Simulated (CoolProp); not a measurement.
R1234yf at 293.15 K and 0.0916 MPa is compressed adiabatically to 0.671 MPa with isentropic efficiency 0.7. Each further row changes one setting.

Values from CoolProp's reference Helmholtz-energy equation of state, Lemmon 2022.

| case | work (kJ/kg) | final temperature (K) | final density (kg/m³) |
|---|---|---|---|
| as stated | ? | 365.4 | ? |
| efficiency 1 | 44.1 | 347.4 | 29.1 |
| efficiency 0.65 | ? | 370.0 | 26.8 |

Task: Complete the blanks.

Result: 
- as stated, work (kJ/kg): 63.0
- as stated, final density (kg/m³): 27.2
- efficiency 0.65, work (kJ/kg): 67.9
